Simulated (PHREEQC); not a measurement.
Model water analysis in mmol/kgw, 25 °C, pH 6.73, pe 11.2:

| constituent | mmol/kgw |
|---|---|
| Na | 0.813 |
| K | 0.305 |
| Ca | 1.61 |
| Mg | 0.0576 |
| Cl | 1.49 |
| S(6) | 0.912 |
| Alkalinity (meq/kgw) | 1.19 |
| N(5) | 0.00537 |
| O(0) (counted as O atoms) | 0.0111 |
| Ba | 0.00797 |

Valence states are taken as typed.

Model: ion-association model, phreeqc.dat, run in PHREEQC.

No solid was allowed to form.

Task: Order these S species by the share of S that they hold, largest first: MgSO4, BaSO4, NaSO4-, CaSO4, SO4-2.

Result: SO4-2 (87 %), CaSO4 (12 %), MgSO4 (0.55 %), NaSO4- (0.25 %), BaSO4 (0.15 %)

Task: Order these Ca species by the share of Ca that they hold, largest first: CaHCO3+, CaSO4, Ca+2.

Result: Ca+2 (92 %), CaSO4 (6.7 %), CaHCO3+ (0.99 %)

The pH is 6.73 and the ionic strength 0.00658 mol/kgw. Examples of supersaturated solids here: Barite. Others may be too. Species that the database lacks are ignored.
